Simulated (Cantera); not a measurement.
Predominance diagram of Cr at 925 K against the partial pressures of O2 and N2 (log10, bar). Source: NASA polynomial tables (part measured, part estimated), evaluated in Cantera. Candidates: Cr(s), CrN(s), Cr2N(s), Cr2O3(s). Only these pure phases compete in this equilibrium. 

Question: Which phase is stable at these pairs, and which metal-bearing vapour leads over it? (-30.4, -18.4); (-33.6, 0); (-11.6, -21); (1, -7.9); (-11.6, -5.2); (-27.3, -10.5); (-17.9, -13.1)

Answer: 
```csv
log p(O2),log p(N2),phase,chief vapour,log p (bar)
-30.4,-18.4,Cr2O3(s),Cr,-17.0
-33.6,0,CrN(s),Cr,-17.2
-11.6,-21,Cr2O3(s),CrO3,-20.8
1,-7.9,Cr2O3(s),CrO3,-11.4
-11.6,-5.2,Cr2O3(s),CrO3,-20.8
-27.3,-10.5,Cr2O3(s),Cr,-19.3
-17.9,-13.1,Cr2O3(s),CrO2,-23.4
```
